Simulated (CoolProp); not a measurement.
A single-stage vapour-compression cycle with the fluid: evaporating at 196.15 K (dew point), condensing at 256.15 K (bubble point), superheat 2 K, subcooling 8 K, compressor efficiency 0.9, no pressure losses. The same conditions are run with several fluids, on thermodynamics alone (safety and materials aside).

Computed with CoolProp (reference Helmholtz-energy equation of state of each fluid (propylene: Lemmon 2013; CH2F2 (R32): Tillner-Roth 1997; hydrogen sulfide: Lemmon 2006; CH3F (R41): Lemmon 2006; CHF3 (R23): Penoncello 2003; R125: Lemmon 2005)).

Rank propylene, CH2F2 (R32), hydrogen sulfide, CH3F (R41), CHF3 (R23), R125 by cooling COP, highest first.

propylene (2.43), R125 (2.36), CH2F2 (R32) (2.28), hydrogen sulfide (2.26), CH3F (R41) (2.24), CHF3 (R23) (2.22)

| fluid | pressure ratio | discharge temperature (K) | refrigerating effect (kJ/kg) | volumetric capacity (kJ/m³) |
|---|---|---|---|---|
| propylene | 16.0 | 310.2 | 358 | 196 |
| CH2F2 (R32) | 19.8 | 377.2 | 326 | 240 |
| hydrogen sulfide | 15.1 | 405.5 | 463 | 388 |
| CH3F (R41) | 11.4 | 359.9 | 376 | 885 |
| CHF3 (R23) | 11.4 | 321.5 | 167 | 1000 |
| R125 | 19.8 | 280.0 | 122 | 172 |
